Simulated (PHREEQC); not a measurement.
Model water analysis in mg/kgw, 25 °C, pH 6.29, pe 3: Na 1700; K 217; Ca 493; Mg 57.5; Cl 3230; S(6) as SO4 981; Alkalinity as HCO3 7; Br 35.1; Ba 2.75; Si as SiO2 3.79.

Valence states are taken as typed.

The numbers come from PHREEQC with the ion-association model, phreeqc.dat.

Question: Give the saturation index SI = log(IAP/K) of Halite (NaCl), Sylvite (KCl), SiO2(a) (SiO2), before anything precipitates. Which could form?

Answer: Halite -3.98; Sylvite -4.45; SiO2(a) -1.47. All of them are undersaturated. (pH 6.29.)
